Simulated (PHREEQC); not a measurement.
PHREEQC input (Pitzer model, pitzer.dat):

```
SOLUTION 1
  temp 25
  units mmol/kgw
  pH 1.95
  Na 105
  K 3.37
  Ca 2.8
  Mg 0.423
  Cl 31.8
  S(6) 53.4
  Mn 0.581
END
```

Output (species under 1e-08 mol/kgw left out):

```
Initial solution 1.

-----------------------------Solution composition------------------------------

	Elements           Molality       Moles

	Ca                2.800e-03   2.800e-03
	Cl                3.180e-02   3.180e-02
	K                 3.370e-03   3.370e-03
	Mg                4.230e-04   4.230e-04
	Mn                5.810e-04   5.810e-04
	Na                1.050e-01   1.050e-01
	S(6)              5.340e-02   5.340e-02

----------------------------Description of solution----------------------------

                                       pH  =   1.950
                                       pe  =   4.000
    Specific Conductance (µS/cm,  25°C)  = 15580
                        Density (g/cm³)  =   1.00434
                               Volume (L)  =   1.00463
                        Activity of water  =   0.997
                 Ionic strength (mol/kgw)  =   1.710e-01
                       Mass of water (kg)  =   1.000e+00
                 Total alkalinity (eq/kg)  =  -2.986e-02
                       Temperature (°C)  =  25.00
                  Electrical balance (eq)  =   7.234e-03
 Percent error, 100*(Cat-|An|)/(Cat+|An|)  =   2.83
                               Iterations  =   8
                         Gamma iterations  =   4
                      Osmotic coefficient  =   0.85720
                         Density of water  =   0.99704
                                  Total H  = 1.110423e+02
                                  Total O  = 5.571982e+01

----------------------------Distribution of species----------------------------

                                                    MacInnes  MacInnes
                                MacInnes       Log       Log       Log    mole V
   Species          Molality    Activity  Molality  Activity     Gamma  cm³/mol

   H+              1.565e-02   1.122e-02    -1.805    -1.950    -0.145      0.00
   H2O             5.551e+01   9.967e-01     1.744    -0.001     0.000     18.07
Ca            2.800e-03
   Ca+2            2.800e-03   5.611e-04    -2.553    -3.251    -0.698    -17.26
Cl            3.180e-02
   Cl-             3.180e-02   2.317e-02    -1.498    -1.635    -0.138     18.43
K             3.370e-03
   K+              3.370e-03   2.418e-03    -2.472    -2.617    -0.144      9.32
Mg            4.230e-04
   Mg+2            4.230e-04   1.005e-04    -3.374    -3.998    -0.624    -20.97
Mn            5.810e-04
   Mn+2            5.810e-04   1.206e-04    -3.236    -3.919    -0.683    -17.68
Na            1.050e-01
   Na+             1.050e-01   7.699e-02    -0.979    -1.114    -0.135     -0.97
S(6)          5.340e-02
   SO4-2           3.920e-02   9.805e-03    -1.407    -2.009    -0.602     16.32
   HSO4-           1.420e-02   1.048e-02    -1.848    -1.980    -0.132     40.62

------------------------------Saturation indices-------------------------------

  Phase               SI** log IAP   log K(298 K,   1 atm)

  Arcanite         -5.36     -7.24   -1.88  K2SO4
  Bischofite      -11.87     -7.28    4.59  MgCl2:6H2O
  Brucite         -17.21    -28.09  -10.88  Mg(OH)2
  Carnallite      -15.95    -11.53    4.42  KMgCl3:6H2O
  Epsomite         -4.17     -6.02   -1.85  MgSO4:7H2O
  Glaserite        -9.18    -12.98   -3.80  NaK3(SO4)2
  Glauberite       -4.14     -9.50   -5.35  Na2Ca(SO4)2
  Goergeyite       -4.17    -33.54  -29.37  K2Ca5(SO4)6H2O
  Gypsum           -0.66     -5.26   -4.60  CaSO4:2H2O
  H2O(g)           -1.50     -0.00    1.50  H2O
  Halite           -4.33     -2.75    1.58  NaCl
  Hexahydrite      -4.45     -6.02   -1.57  MgSO4:6H2O
  Kainite         -10.07    -10.26   -0.19  KMgClSO4:3H2O
  Kieserite        -5.74     -6.01   -0.27  MgSO4:H2O
  Leonhardite      -5.13     -6.01   -0.89  MgSO4:4H2O
  Leonite          -9.28    -13.25   -3.98  K2Mg(SO4)2:4H2O
  MgCl2_2H2O      -21.83     -7.27   14.56  MgCl2:2H2O
  MgCl2_4H2O      -14.25     -7.27    6.98  MgCl2:4H2O
  Mirabilite       -3.01     -4.25   -1.24  Na2SO4:10H2O
  Misenite        -35.89    -46.69  -10.81  K8H6(SO4)7
  Pentahydrite     -4.73     -6.01   -1.28  MgSO4:5H2O
  Polyhalite      -10.03    -23.77  -13.74  K2MgCa2(SO4)4:2H2O
  Portlandite     -22.15    -27.34   -5.19  Ca(OH)2
  Schoenite        -8.93    -13.26   -4.33  K2Mg(SO4)2:6H2O
  Sylvite          -5.15     -4.25    0.90  KCl
  Syngenite        -6.07    -12.50   -6.43  K2Ca(SO4)2:H2O
  Thenardite       -3.94     -4.24   -0.30  Na2SO4

**For a gas, SI = log10(fugacity). Fugacity = pressure * phi / 1 atm.
  For ideal gases, phi = 1.
```

No solid was allowed to form. Complexes and solids missing from the database can't appear. Rows of some solids may be left out of the saturation table. The pe isn't typed and stays at its default of 4, so the indices of metals, sulfur and redox gases mean little.
